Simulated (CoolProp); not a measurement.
A simple Rankine cycle with 1-butene: condensing at 313.15 K, boiler at 2.72 MPa, turbine inlet 411.3 K, turbine efficiency 0.75, pump efficiency 0.6, no recuperator. Each further row changes one setting.

Model: reference Helmholtz-energy equation of state, Lemmon 2005, in CoolProp. It is a short technical equation, of lower accuracy than the large ones.

```
case                             thermal efficiency (%)  net work (kJ/kg)  heat in (kJ/kg)  turbine exit temperature (K)  volume ratio over the turbine
-------------------------------  ----------------------  ----------------  ---------------  ----------------------------  -----------------------------
as stated                                          11.6              53.3              459                         348.2                           6.93
turbine inlet 431.3 K                              11.7              60.1              512                         372.8                           6.52
condensing temperature 305.15 K                    12.7              60.8              478                         342.3                           8.64
boiler pressure 1.9 MPa                            10.0              48.7              489                         366.8                           4.36
turbine efficiency 0.65                             9.9              45.3              459                         352.6                           7.04
```
